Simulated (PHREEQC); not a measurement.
Part of a PHREEQC output (ion-association model, wateq4f.dat) (species under 1e-09 mol/kgw left out):

```
Initial solution 1.

-----------------------------Solution composition------------------------------

	Elements           Molality       Moles

	F                 3.580e-02   3.580e-02
	Na                2.000e-04   2.000e-04
	Si                2.600e-03   2.600e-03

----------------------------Description of solution----------------------------

                                       pH  =   2.192      Charge balance
                                       pe  =   4.000
                        Activity of water  =   1.000
                 Ionic strength (mol/kgw)  =   9.837e-03
                       Mass of water (kg)  =   1.000e+00
                 Total alkalinity (eq/kg)  =  -3.560e-02
                       Temperature (°C)  =  25.00
                  Electrical balance (eq)  =  -5.204e-17
 Percent error, 100*(Cat-|An|)/(Cat+|An|)  =  -0.00
                               Iterations  =  10
                                  Total H  = 1.110376e+02
                                  Total O  = 5.550622e+01

----------------------------Distribution of species----------------------------

                                               Log       Log       Log    mole V
   Species          Molality    Activity  Molality  Activity     Gamma  cm³/mol

   H+              7.038e-03   6.431e-03    -2.153    -2.192    -0.039      0.00
   H2O             5.551e+01   9.995e-01     1.744    -0.000     0.000     18.07
F             3.580e-02
   HF              1.660e-02   1.664e-02    -1.780    -1.779     0.001     (0)
   SiF6-2          2.600e-03   1.742e-03    -2.585    -2.759    -0.174     (0)
   F-              1.915e-03   1.725e-03    -2.718    -2.763    -0.045     (0)
   H2F2            7.198e-04   7.214e-04    -3.143    -3.142     0.001     (0)
   HF2-            1.223e-04   1.101e-04    -3.913    -3.958    -0.045     (0)
   NaF             1.788e-07   1.792e-07    -6.748    -6.747     0.001     (0)
Na            2.000e-04
   Na+             1.998e-04   1.806e-04    -3.699    -3.743    -0.044     (0)
   NaF             1.788e-07   1.792e-07    -6.748    -6.747     0.001     (0)
Si            2.600e-03
   SiF6-2          2.600e-03   1.742e-03    -2.585    -2.759    -0.174     (0)
   H4SiO4          2.542e-08   2.548e-08    -7.595    -7.594     0.001     (0)

------------------------------Saturation indices-------------------------------

  Phase               SI** log IAP   log K(298 K,   1 atm)

  Chalcedony       -4.04     -7.59   -3.55  SiO2
  Cristobalite     -4.01     -7.59   -3.59  SiO2
  H2(g)           -12.38    -15.53   -3.15  H2
  H2O(g)           -1.51     -0.00    1.51  H2O
  O2(g)           -58.42    -61.31   -2.89  O2
  Quartz           -3.61     -7.59   -3.98  SiO2
  Silicagel        -4.58     -7.59   -3.02  SiO2
  SiO2(a)          -4.88     -7.59   -2.71  SiO2

**For a gas, SI = log10(fugacity). Fugacity = pressure * phi / 1 atm.
  For ideal gases, phi = 1.
```

Question: What share of the F does its main species hold, and what mean charge does dissolved F carry?

Answer: HF holds 46 % of the F; over all its species the charge per F is -0.20.

No solid was allowed to form. SiF6-2 is the database's only silicon fluoride. Rows of some solids may be left out of the saturation table. The pe isn't typed and stays at its default of 4, so the indices of metals, sulfur and redox gases mean little.
